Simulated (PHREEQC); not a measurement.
## Metal-bearing waste water: speciation

Solution (35 °C): 0.0064 mol/kgw Al2(SO4)3, 0.0008 mol/kgw MgSO4, 0.011 mol/kgw HCl and 0.0078 mol/kgw Na2SO4. Closed to the air; pH follows from the charge balance.

Model: ion-association model, phreeqc.dat, run in PHREEQC.

Give the saturation index SI = log(IAP/K) of Gibbsite (Al(OH)3), Halite (NaCl), before anything precipitates. Which could form?

Gibbsite -4.21; Halite -5.54. All of them are undersaturated. (pH 2.23.)

A positive SI says that a solid can form, not how fast.
